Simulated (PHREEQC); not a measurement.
PHREEQC input (ion-association model, wateq4f.dat):

```
SOLUTION 1
  temp 25
  units mol/kgw
  pH 7 charge
  Cl 0.17
  S(6) 0.004849
  Zn 4.9e-05
  Mg 0.0048
END
```

Output (species under 1e-08 mol/kgw left out):

```
Initial solution 1.

-----------------------------Solution composition------------------------------

	Elements           Molality       Moles

	Cl                1.700e-01   1.700e-01
	Mg                4.800e-03   4.800e-03
	S(6)              4.849e-03   4.849e-03
	Zn                4.900e-05   4.900e-05

----------------------------Description of solution----------------------------

                                       pH  =   0.876      Charge balance
                                       pe  =   4.000
                        Activity of water  =   0.994
                 Ionic strength (mol/kgw)  =   1.810e-01
                       Mass of water (kg)  =   1.000e+00
                 Total alkalinity (eq/kg)  =  -1.700e-01
                       Temperature (°C)  =  25.00
                  Electrical balance (eq)  =  -3.080e-12
 Percent error, 100*(Cat-|An|)/(Cat+|An|)  =  -0.00
                               Iterations  =   8
                                  Total H  = 1.111824e+02
                                  Total O  = 5.552561e+01

----------------------------Distribution of species----------------------------

                                               Log       Log       Log    mole V
   Species          Molality    Activity  Molality  Activity     Gamma  cm³/mol

   H+              1.660e-01   1.330e-01    -0.780    -0.876    -0.096      0.00
   H2O             5.551e+01   9.941e-01     1.744    -0.003     0.000     18.07
Cl            1.700e-01
   Cl-             1.700e-01   1.223e-01    -0.770    -0.913    -0.143     (0)
   ZnCl+           6.313e-06   4.582e-06    -5.200    -5.339    -0.139     (0)
   ZnCl2           5.628e-07   5.868e-07    -6.250    -6.232     0.018     (0)
   ZnCl3-          1.109e-07   8.052e-08    -6.955    -7.094    -0.139     (0)
   ZnCl4-2         1.601e-08   4.936e-09    -7.796    -8.307    -0.511     (0)
Mg            4.800e-03
   Mg+2            4.715e-03   1.656e-03    -2.327    -2.781    -0.455     (0)
   MgSO4           8.494e-05   8.856e-05    -4.071    -4.053     0.018     (0)
S(6)          4.849e-03
   HSO4-           4.011e-03   2.951e-03    -2.397    -2.530    -0.133     (0)
   SO4-2           7.524e-04   2.282e-04    -3.124    -3.642    -0.518     (0)
   MgSO4           8.494e-05   8.856e-05    -4.071    -4.053     0.018     (0)
   ZnSO4           7.142e-07   7.446e-07    -6.146    -6.128     0.018     (0)
Zn            4.900e-05
   Zn+2            4.128e-05   1.392e-05    -4.384    -4.856    -0.472     (0)
   ZnCl+           6.313e-06   4.582e-06    -5.200    -5.339    -0.139     (0)
   ZnSO4           7.142e-07   7.446e-07    -6.146    -6.128     0.018     (0)
   ZnCl2           5.628e-07   5.868e-07    -6.250    -6.232     0.018     (0)
   ZnCl3-          1.109e-07   8.052e-08    -6.955    -7.094    -0.139     (0)
   ZnCl4-2         1.601e-08   4.936e-09    -7.796    -8.307    -0.511     (0)

------------------------------Saturation indices-------------------------------

  Phase               SI** log IAP   log K(298 K,   1 atm)

  Bianchite        -6.75     -8.51   -1.76  ZnSO4:6H2O
  Brucite         -17.87     -1.03   16.84  Mg(OH)2
  Epsomite         -4.30     -6.44   -2.14  MgSO4:7H2O
  Goslarite        -6.56     -8.52   -1.96  ZnSO4:7H2O
  H2(g)            -9.75    -12.90   -3.15  H2
  H2O(g)           -1.51     -0.00    1.51  H2O
  O2(g)           -63.69    -66.58   -2.89  O2
  Zincite(c)      -14.25     -3.11   11.14  ZnO
  Zincosite       -11.51     -8.50    3.01  ZnSO4
  Zn(OH)2-a       -15.56     -3.11   12.45  Zn(OH)2
  Zn(OH)2-b       -14.86     -3.11   11.75  Zn(OH)2
  Zn(OH)2-c       -15.31     -3.11   12.20  Zn(OH)2
  Zn(OH)2-e       -14.61     -3.11   11.50  Zn(OH)2
  Zn(OH)2-g       -14.82     -3.11   11.71  Zn(OH)2
  Zn2(OH)2SO4     -19.11    -11.61    7.50  Zn2(OH)2SO4
  Zn2(OH)3Cl      -23.20     -8.00   15.20  Zn2(OH)3Cl
  Zn3O(SO4)2      -39.12    -20.10   19.02  ZnO:2ZnSO4
  Zn4(OH)6SO4     -46.23    -17.83   28.40  Zn4(OH)6SO4
  Zn5(OH)8Cl2     -57.62    -19.12   38.50  Zn5(OH)8Cl2
  ZnCl2           -13.71     -6.68    7.03  ZnCl2
  ZnMetal         -38.61    -12.86   25.76  Zn
  ZnO(a)          -14.42     -3.11   11.31  ZnO
  ZnSO4:H2O        -7.93     -8.50   -0.57  ZnSO4:H2O

**For a gas, SI = log10(fugacity). Fugacity = pressure * phi / 1 atm.
  For ideal gases, phi = 1.
```

Precipitation was switched off in this run. Complexes and solids missing from the database can't appear. Rows of some solids may be left out of the saturation table. The pe isn't typed and stays at its default of 4, so the indices of metals, sulfur and redox gases mean little.
